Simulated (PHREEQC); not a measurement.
0.38 mol of Pyrite (FeS2) reacts with 1 kg of water holding 8.5 mmol/kgw MgCl2 at 25 °C by the database's rate law, with log area 0.1 (m² per mol), exponents 0.67, 0.5 (O2) and -0.11 (H+). Oxygen is held at 0.21 atm. The system is closed to CO2. Precipitation was switched off in this run.

Base run: PHREEQC, ion-association model, phreeqc.dat. Each further column changes one thing. The table gives pH.

```
time (s)  base  surface area ten times larger
--------  ----  -----------------------------
2000      5.88                           4.99
5020      5.53                           4.64
7960      5.35                           4.47
20000     4.99                           4.13
50200     4.64                           3.80
79600     4.47                           3.64
200000    4.13                           3.33
502000    3.80                           3.05
796000    3.64                           2.92
2000000   3.33                           2.66
```

In at least one series the solution becomes supersaturated in solids that the run did not let form, among them Fe(OH)3(a).
